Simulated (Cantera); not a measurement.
## Stirred combustor or abatement burner

A perfectly stirred reactor is fed with C2H6 : O2 : N2 = 1 : 2.06 : 6.18 (molar parts), equivalence ratio 1.7, at 9.87 atm; it is adiabatic with a 375 K inlet, and is followed from long to short residence time, starting on the burning branch (τ in s: 0.036, 0.02, 0.011, 0.0063, 0.0035, 0.002, 0.0011, 0.00061, 0.00034, 0.00019, 0.00011, 5.9e-05, 3.3e-05).

Detailed kinetics in Cantera: GRI-Mech 3.0 (53 species, 325 reactions).

```
τ (s)    T (K)    x C2H6      x O2     x CH3      x OH    x H2    x HO2
-------  -----  --------  --------  --------  --------  ------  -------
0.036     2062   1.77e-6  0.000105  0.000108   4.60e-5   0.109  4.80e-8
0.020     2066   3.21e-6  0.000179  0.000157   5.08e-5   0.105  8.29e-8
0.011     2071   5.76e-6  0.000307  0.000222   5.74e-5   0.100  1.44e-7
0.0063    2075   9.76e-6  0.000500  0.000300   6.53e-5  0.0957  2.40e-7
0.0035    2078   1.68e-5  0.000829  0.000403   7.60e-5  0.0905  4.14e-7
0.0020    2078   2.81e-5   0.00132  0.000525   8.85e-5  0.0855  7.00e-7
0.0011    2074   4.90e-5   0.00215  0.000681  0.000105  0.0804  1.25e-6
0.00061   2065   8.59e-5   0.00343  0.000863  0.000123  0.0760  2.27e-6
0.00034   2046  0.000154   0.00540   0.00106  0.000143  0.0723  4.28e-6
0.00019   2014  0.000291   0.00856   0.00127  0.000160  0.0691  8.57e-6
0.00011   1960  0.000588    0.0138   0.00145  0.000165  0.0666  1.83e-5
5.9e-5    1798   0.00220    0.0305   0.00137  0.000118  0.0649  7.09e-5
3.3e-5     375     0.108     0.223    <1e-12    <1e-12  <1e-12   <1e-12
```
x: mole fraction; the columns are a selection and need not sum to one.
